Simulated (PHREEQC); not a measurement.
PHREEQC input (ion-association model, phreeqc.dat):

```
SOLUTION 1
  temp 25
  units mol/kgw
  pH 7 charge
  S(6) 0.0048
  N(5) 0.003
  Fe(3) 0.001
  B 0.22
END
```

Output (species under 1e-08 mol/kgw left out):

```
Initial solution 1.

-----------------------------Solution composition------------------------------

	Elements           Molality       Moles

	B                 2.200e-01   2.200e-01
	Fe(3)             1.000e-03   1.000e-03
	N(5)              3.000e-03   3.000e-03
	S(6)              4.800e-03   4.800e-03

----------------------------Description of solution----------------------------

                                       pH  =   2.125      Charge balance
                                       pe  =   4.000
    Specific Conductance (µS/cm,  25°C)  = 3293
                        Density (g/cm³)  =   1.00251
                               Volume (L)  =   1.01178
                        Activity of water  =   0.996
                 Ionic strength (mol/kgw)  =   1.246e-02
                       Mass of water (kg)  =   1.000e+00
                 Total alkalinity (eq/kg)  =  -1.160e-02
                       Temperature (°C)  =  25.00
                  Electrical balance (eq)  =   2.112e-14
 Percent error, 100*(Cat-|An|)/(Cat+|An|)  =   0.00
                               Iterations  =  11
                                  Total H  = 1.116821e+02
                                  Total O  = 5.619447e+01

----------------------------Distribution of species----------------------------

                                               Log       Log       Log    mole V
   Species          Molality    Activity  Molality  Activity     Gamma  cm³/mol

   H+              8.285e-03   7.507e-03    -2.082    -2.125    -0.043      0.00
   H2O             5.551e+01   9.960e-01     1.744    -0.002     0.000     18.07
B             2.200e-01
   H3BO3           2.200e-01   2.206e-01    -0.658    -0.656     0.001     39.23
   H2BO3-          1.895e-08   1.691e-08    -7.722    -7.772    -0.049     (0)
Fe(3)         1.000e-03
   FeSO4+          7.979e-04   7.143e-04    -3.098    -3.146    -0.048     (0)
   Fe+3            9.586e-05   3.948e-05    -4.018    -4.404    -0.385     (0)
   FeOH+2          5.268e-05   3.382e-05    -4.278    -4.471    -0.192     (0)
   Fe(SO4)2-       2.888e-05   2.578e-05    -4.539    -4.589    -0.049     (0)
   FeHSO4+2        2.261e-05   1.436e-05    -4.646    -4.843    -0.197     (0)
   Fe(OH)2+        1.658e-06   1.486e-06    -5.781    -5.828    -0.048     (0)
   Fe2(OH)2+4      1.894e-07   3.079e-08    -6.723    -7.512    -0.789     (0)
N(5)          3.000e-03
   NO3-            3.000e-03   2.666e-03    -2.523    -2.574    -0.051     29.57
S(6)          4.800e-03
   SO4-2           2.573e-03   1.650e-03    -2.590    -2.783    -0.193     14.81
   HSO4-           1.349e-03   1.204e-03    -2.870    -2.919    -0.049     40.35
   FeSO4+          7.979e-04   7.143e-04    -3.098    -3.146    -0.048     (0)
   Fe(SO4)2-       2.888e-05   2.578e-05    -4.539    -4.589    -0.049     (0)
   FeHSO4+2        2.261e-05   1.436e-05    -4.646    -4.843    -0.197     (0)

------------------------------Saturation indices-------------------------------

  Phase               SI** log IAP   log K(298 K,   1 atm)

  Fe(OH)3(a)       -2.93      1.96    4.89  Fe(OH)3
  Goethite          2.97      1.97   -1.00  FeOOH
  H2(g)           -12.30    -15.40   -3.10  H2
  H2O(g)           -1.50     -0.00    1.50  H2O
  Hematite          7.94      3.93   -4.01  Fe2O3
  O2(g)           -58.69    -61.59   -2.89  O2

**For a gas, SI = log10(fugacity). Fugacity = pressure * phi / 1 atm.
  For ideal gases, phi = 1.
```

Precipitation was switched off in this run. The solution is supersaturated, for example in Hematite (slow to form), Goethite (slow to form), so a real one may precipitate; this is no full list. Rows of some solids may be left out of the saturation table. The pe isn't typed and stays at its default of 4, so the indices of metals, sulfur and redox gases mean little. The printed conductance leaves out ions that have no diffusion coefficient in the database.
